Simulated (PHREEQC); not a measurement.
PHREEQC input (ion-association model, wateq4f.dat):

```
SOLUTION 1
  temp 20
  units mmol/kgw
  pH 7 charge
  S(6) 6.58
  Li 10.2
  Fe(3) 0.12
END
```

Output:

```
Initial solution 1.

-----------------------------Solution composition------------------------------

	Elements           Molality       Moles

	Fe(3)             1.200e-04   1.200e-04
	Li                1.020e-02   1.020e-02
	S(6)              6.580e-03   6.580e-03

----------------------------Description of solution----------------------------

                                       pH  =   2.747      Charge balance
                                       pe  =   4.000
                        Activity of water  =   1.000
                 Ionic strength (mol/kgw)  =   1.793e-02
                       Mass of water (kg)  =   1.000e+00
                 Total alkalinity (eq/kg)  =  -2.840e-03
                       Temperature (°C)  =  20.00
                  Electrical balance (eq)  =   2.047e-16
 Percent error, 100*(Cat-|An|)/(Cat+|An|)  =   0.00
                               Iterations  =  11
                                  Total H  = 1.110151e+02
                                  Total O  = 5.553255e+01

----------------------------Distribution of species----------------------------

                                               Log       Log       Log    mole V
   Species          Molality    Activity  Molality  Activity     Gamma  cm³/mol

   H+              2.003e-03   1.791e-03    -2.698    -2.747    -0.049      0.00
   OH-             4.338e-12   3.789e-12   -11.363   -11.421    -0.059     (0)
   H2O             5.551e+01   9.997e-01     1.744    -0.000     0.000     18.05
Fe(3)         1.200e-04
   FeSO4+          9.360e-05   8.237e-05    -4.029    -4.084    -0.056     (0)
   FeOH+2          1.095e-05   6.568e-06    -4.960    -5.183    -0.222     (0)
   Fe(SO4)2-       6.887e-06   6.040e-06    -5.162    -5.219    -0.057     (0)
   Fe+3            6.725e-06   2.459e-06    -5.172    -5.609    -0.437     (0)
   Fe(OH)2+        1.135e-06   1.001e-06    -5.945    -6.000    -0.055     (0)
   FeHSO4+2        6.717e-07   3.973e-07    -6.173    -6.401    -0.228     (0)
   Fe2(OH)2+4      1.170e-08   1.433e-09    -7.932    -8.844    -0.912     (0)
   Fe(OH)3         5.742e-11   5.766e-11   -10.241   -10.239     0.002     (0)
   Fe3(OH)4+5      1.275e-11   4.790e-13   -10.894   -12.320    -1.425     (0)
   Fe(OH)4-        2.714e-17   2.392e-17   -16.566   -16.621    -0.055     (0)
H(0)          4.759e-17
   H2              2.380e-17   2.389e-17   -16.624   -16.622     0.002     (0)
Li            1.020e-02
   Li+             1.005e-02   8.882e-03    -1.998    -2.051    -0.054     (0)
   LiSO4-          1.506e-04   1.326e-04    -3.822    -3.878    -0.056     (0)
O(0)          0.000e+00
   O2              0.000e+00   0.000e+00   -60.780   -60.778     0.002     (0)
S(6)          6.580e-03
   SO4-2           5.712e-03   3.419e-03    -2.243    -2.466    -0.223     (0)
   HSO4-           6.095e-04   5.351e-04    -3.215    -3.272    -0.057     (0)
   LiSO4-          1.506e-04   1.326e-04    -3.822    -3.878    -0.056     (0)
   FeSO4+          9.360e-05   8.237e-05    -4.029    -4.084    -0.056     (0)
   Fe(SO4)2-       6.887e-06   6.040e-06    -5.162    -5.219    -0.057     (0)
   FeHSO4+2        6.717e-07   3.973e-07    -6.173    -6.401    -0.228     (0)

------------------------------Saturation indices-------------------------------

  Phase               SI** log IAP   log K(293 K,   1 atm)

  Fe(OH)3(a)       -2.26      2.63    4.89  Fe(OH)3
  Goethite          3.45      2.63   -0.82  FeOOH
  H2(g)           -13.49    -16.62   -3.13  H2
  H2O(g)           -1.64     -0.00    1.64  H2O
  Hematite          8.88      5.26   -3.62  Fe2O3
  JarositeH        -3.33     -8.03   -4.70  (H3O)Fe3(SO4)2(OH)6
  Maghemite        -1.12      5.26    6.39  Fe2O3
  O2(g)           -57.92    -60.78   -2.85  O2

**For a gas, SI = log10(fugacity). Fugacity = pressure * phi / 1 atm.
  For ideal gases, phi = 1.
```

Precipitation was switched off in this run. The solution is supersaturated, for example in Hematite (slow to form), Goethite (slow to form), so a real one may precipitate; this is no full list. Species that the database lacks are ignored. Rows of some solids may be left out of the saturation table. The pe isn't typed and stays at its default of 4, so the indices of metals, sulfur and redox gases mean little.
